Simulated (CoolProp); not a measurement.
The fluid at 293.15 K and 6.51 MPa (liquid) is heated at constant pressure to 469.8 K. The same conditions are run with several fluids, on thermodynamics alone (safety and materials aside).

Values from CoolProp's reference Helmholtz-energy equation of state of each fluid (CHF3 (R23): Penoncello 2003; R227EA: Lemmon 2016; n-perfluoropentane: Gao 2022; n-butane: Bücker 2006).

| fluid | heat (kJ/kg) | final density (kg/m³) |
|---|---|---|
| CHF3 (R23) | 289 | 127 |
| R227EA | 247 | 411 |
| n-perfluoropentane | 206 | 933 |
| n-butane | 570 | 218 |
